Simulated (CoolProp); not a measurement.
A single-stage vapour-compression cycle with the fluid: evaporating at 298.15 K (dew point), condensing at 363.15 K (bubble point), superheat 8 K, subcooling 0 K, compressor efficiency 0.8, no pressure losses. The same conditions are run with several fluids, on thermodynamics alone (safety and materials aside).

Computed with CoolProp (reference Helmholtz-energy equation of state of each fluid (chloromethane (R40): Thol 2014; carbonyl sulfide: Lemmon 2006; acetone: Lemmon 2006; n-perfluorohexane: Gao 2022; n-butane: Bücker 2006; cyclopentane: Gedanitz 2015)).

```json
[
 {"fluid": "chloromethane (R40)", "cooling COP": "2.70", "pressure ratio": "4.65", "discharge temperature (K)": "432.8", "refrigerating effect (kJ/kg)": "268", "volumetric capacity (kJ/m³)": "3400"},
 {"fluid": "carbonyl sulfide", "cooling COP": "?", "pressure ratio": "3.80", "discharge temperature (K)": "423.7", "refrigerating effect (kJ/kg)": "146", "volumetric capacity (kJ/m³)": "5190"},
 {"fluid": "acetone", "cooling COP": "3.02", "pressure ratio": "9.30", "discharge temperature (K)": "?", "refrigerating effect (kJ/kg)": "400", "volumetric capacity (kJ/m³)": "287"},
 {"fluid": "n-perfluorohexane", "cooling COP": "?", "pressure ratio": "9.30", "discharge temperature (K)": "363.1", "refrigerating effect (kJ/kg)": "28.2", "volumetric capacity (kJ/m³)": "?"},
 {"fluid": "n-butane", "cooling COP": "2.43", "pressure ratio": "5.13", "discharge temperature (K)": "?", "refrigerating effect (kJ/kg)": "202", "volumetric capacity (kJ/m³)": "?"},
 {"fluid": "cyclopentane", "cooling COP": "?", "pressure ratio": "7.71", "discharge temperature (K)": "381.1", "refrigerating effect (kJ/kg)": "?", "volumetric capacity (kJ/m³)": "341"}
]
```

Task: What belongs in the gaps?

Result: 
- carbonyl sulfide, cooling COP: 2.20
- acetone, discharge temperature (K): 403.5
- n-perfluorohexane, cooling COP: 1.54
- n-perfluorohexane, volumetric capacity (kJ/m³): 113
- n-butane, discharge temperature (K): 367.0
- n-butane, volumetric capacity (kJ/m³): 1210
- cyclopentane, cooling COP: 2.93
- cyclopentane, refrigerating effect (kJ/kg): 288

The compression ends wet for: n-perfluorohexane.
